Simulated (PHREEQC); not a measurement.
Dissolve 0.0064 mol/kgw NH3, 0.00016 mol/kgw H4SiO4 and 0.0013 mol/kgw H3BO3 at 5.9 °C. It is in equilibrium with CO2 at log p = -2 (atm). Otherwise closed; pH follows from the charge balance.

All values are PHREEQC results (ion-association model, phreeqc.dat), not measurements.

### Question
Give the saturation index SI = log(IAP/K) of Quartz (SiO2), SiO2(a) (SiO2), before anything precipitates. Which could form?

### Answer
Quartz +0.48; SiO2(a) -0.92. Supersaturated: Quartz. (pH 7.48.)

At this temperature some constants are extrapolated from 25 °C, and those without enthalpy data are left unchanged.
